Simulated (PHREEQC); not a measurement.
Part of a PHREEQC output (ion-association model, wateq4f.dat) (species under 1e-09 mol/kgw left out):

```
Initial solution 1.

-----------------------------Solution composition------------------------------

	Elements           Molality       Moles

	B                 5.200e-03   5.200e-03
	F                 6.706e-02   6.706e-02
	N(-3)             1.420e-03   1.420e-03
	Si                7.100e-04   7.100e-04

----------------------------Description of solution----------------------------

                                       pH  =   2.143      Charge balance
                                       pe  =   4.000
                        Activity of water  =   0.999
                 Ionic strength (mol/kgw)  =   1.005e-02
                       Mass of water (kg)  =   1.000e+00
                 Total alkalinity (eq/kg)  =  -6.564e-02
                       Temperature (°C)  =  50.00
                  Electrical balance (eq)  =  -5.473e-12
 Percent error, 100*(Cat-|An|)/(Cat+|An|)  =  -0.00
                               Iterations  =  10
                                  Total H  = 1.110655e+02
                                  Total O  = 5.550633e+01

----------------------------Distribution of species----------------------------

                                               Log       Log       Log    mole V
   Species          Molality    Activity  Molality  Activity     Gamma  cm³/mol

   H+              7.918e-03   7.201e-03    -2.101    -2.143    -0.041      0.00
   H2O             5.551e+01   9.991e-01     1.744    -0.000     0.000     18.23
B             5.200e-03
   BF4-            5.103e-03   4.554e-03    -2.292    -2.342    -0.049     (0)
   BF3OH-          8.512e-05   7.595e-05    -4.070    -4.119    -0.049     (0)
   BF2(OH)2-       7.804e-06   6.964e-06    -5.108    -5.157    -0.049     (0)
   H3BO3           4.130e-06   4.140e-06    -5.384    -5.383     0.001     (0)
   BF(OH)3-        4.949e-09   4.416e-09    -8.305    -8.355    -0.049     (0)
F             6.706e-02
   HF              3.634e-02   3.642e-02    -1.440    -1.439     0.001     (0)
   BF4-            5.103e-03   4.554e-03    -2.292    -2.342    -0.049     (0)
   F-              2.350e-03   2.105e-03    -2.629    -2.677    -0.048     (0)
   H2F2            1.343e-03   1.346e-03    -2.872    -2.871     0.001     (0)
   SiF6-2          7.100e-04   4.651e-04    -3.149    -3.332    -0.184     (0)
   HF2-            3.713e-04   3.325e-04    -3.430    -3.478    -0.048     (0)
   BF3OH-          8.512e-05   7.595e-05    -4.070    -4.119    -0.049     (0)
   BF2(OH)2-       7.804e-06   6.964e-06    -5.108    -5.157    -0.049     (0)
   BF(OH)3-        4.949e-09   4.416e-09    -8.305    -8.355    -0.049     (0)
N(-3)         1.420e-03
   NH4+            1.420e-03   1.274e-03    -2.848    -2.895    -0.047     (0)
Si            7.100e-04
   SiF6-2          7.100e-04   4.651e-04    -3.149    -3.332    -0.184     (0)
   H4SiO4          1.092e-08   1.095e-08    -7.962    -7.961     0.001     (0)

------------------------------Saturation indices-------------------------------

  Phase               SI** log IAP   log K(323 K,   1 atm)

  Chalcedony       -4.68     -7.96   -3.28  SiO2
  Cristobalite     -4.68     -7.96   -3.28  SiO2
  H2(g)           -12.29    -15.53   -3.25  H2
  H2O(g)           -0.91     -0.00    0.91  H2O
  NH3(g)          -10.60     -9.29    1.31  NH3
  O2(g)           -50.84    -53.87   -3.03  O2
  Quartz           -4.32     -7.96   -3.64  SiO2
  Silicagel        -5.19     -7.96   -2.77  SiO2
  SiO2(a)          -5.44     -7.96   -2.52  SiO2

**For a gas, SI = log10(fugacity). Fugacity = pressure * phi / 1 atm.
  For ideal gases, phi = 1.
```

Problem. What share of the F does its main species hold, and what mean charge does dissolved F carry?

Solution. HF holds 54 % of the F; over all its species the charge per F is -0.14.

This is a speciation only: nothing precipitates in the calculation. Away from 25 °C the constants follow the database's enthalpies or fits; those with neither stay at their 25 °C values. SiF6-2 is the database's only silicon fluoride. Real BF4- forms and hydrolyses slowly; the run takes it at equilibrium. Rows of some solids may be left out of the saturation table. The pe isn't typed and stays at its default of 4, so the indices of metals, sulfur and redox gases mean little. Solids whose constants lack an enthalpy keep their 25 °C log K in the table.
